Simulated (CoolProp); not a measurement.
Diethyl ether at 490.51 K and 0.549 MPa is throttled through a valve to 0.0955 MPa with no heat exchange. Each further row changes one setting.

Model: reference Helmholtz-energy equation of state, Thol 2014, in CoolProp.

| case | temperature change (K) | final density (kg/m³) |
|---|---|---|
| as stated | [?] | 1.76 |
| outlet pressure 0.0286 MPa | [?] | [?] |
| outlet pressure 0.124 MPa | [?] | [?] |

Problem. Complete the blanks.

Solution. 
- as stated, temperature change (K): -3.2
- outlet pressure 0.0286 MPa, temperature change (K): -3.7
- outlet pressure 0.0286 MPa, final density (kg/m³): 0.525
- outlet pressure 0.124 MPa, temperature change (K): -3.0
- outlet pressure 0.124 MPa, final density (kg/m³): 2.29
